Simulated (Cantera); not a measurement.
## Ignition delay

Mixture: C2H4 : O2 : N2 = 1 : 6.52 : 45.7 (molar parts), at 1.70 bar, adiabatic and at constant volume. Ignition delay is the time to a rise of 400 K.

Computed with Cantera and GRI-Mech 3.0 (53 species, 325 reactions). GRI-Mech 3.0 was tuned for natural gas; its chemistry of ethylene as a main component is partial and can be far from experiment. Where the delays flatten at high temperature, the 400 K rule measures the pace of heat release, not the induction time.

```json
[
 {"T0 (K)": "1248", "delay (ms)": "0.207"},
 {"T0 (K)": "1298", "delay (ms)": "0.125"},
 {"T0 (K)": "1348", "delay (ms)": "0.0863"},
 {"T0 (K)": "1398", "delay (ms)": "0.0641"},
 {"T0 (K)": "1448", "delay (ms)": "0.0499"},
 {"T0 (K)": "1498", "delay (ms)": "0.0402"},
 {"T0 (K)": "1548", "delay (ms)": "0.0333"},
 {"T0 (K)": "1598", "delay (ms)": "0.0284"}
]
```

```json
{
 "apparent activation energy between 1498 and 1598 K": "69 kJ/mol"
}
```
